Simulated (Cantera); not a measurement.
**Counterflow diffusion flame**

A counterflow diffusion flame at 1.20 bar, nozzles 20 mm apart: fuel side 100 % C2H4 at 350 K, oxidiser side 18.0 % O2, 82.0 % N2 at 550 K, fuel mass flux 1.4 times the oxidiser's; mixture-averaged transport, no radiation.

Model: GRI-Mech 3.0 (53 species, 325 reactions), integrated in Cantera. GRI-Mech 3.0 was tuned for natural gas; its chemistry of ethylene as a main component is partial and can be far from experiment. GRI-Mech 3.0 has no aromatics or soot, which form on the fuel side of real flames. The maximum strain rate includes the flame's own expansion and is several times the mean.

| oxidiser flux (kg/m²/s) | max strain (1/s) | mean strain (1/s) | T max (K) | peak x OH | peak x H | peak x NO | peak x CO | peak x C2H2 |
|---|---|---|---|---|---|---|---|---|
| 0.3 | 230 | 38.0 | 2114 | 0.00647 | 0.00406 | 0.000329 | 0.0751 | 0.0752 |
| 0.42 | 314 | 53.3 | 2096 | 0.00647 | 0.00434 | 0.000313 | 0.0744 | 0.0741 |
| 0.58 | 425 | 73.6 | 2082 | 0.00649 | 0.00463 | 0.000297 | 0.0740 | 0.0733 |
| 0.8 | 572 | 101 | 2066 | 0.00646 | 0.00492 | 0.000278 | 0.0738 | 0.0726 |
| 1.1 | 769 | 140 | 2048 | 0.00638 | 0.00519 | 0.000256 | 0.0737 | 0.0714 |
| 1.5 | 1020 | 190 | 2028 | 0.00624 | 0.00543 | 0.000230 | 0.0738 | 0.0700 |
| 2.1 | 1390 | 266 | 2004 | 0.00604 | 0.00566 | 0.000198 | 0.0742 | 0.0679 |
| 3 | 1930 | 380 | 1974 | 0.00572 | 0.00582 | 0.000162 | 0.0755 | 0.0651 |
| 4.1 | 2550 | 520 | 1943 | 0.00536 | 0.00588 | 0.000128 | 0.0776 | 0.0618 |
| 5.7 | 3420 | 723 | 1903 | 0.00485 | 0.00578 | 9.18e-5 | 0.0810 | 0.0571 |
x: mole fraction; the columns are a selection and need not sum to one.
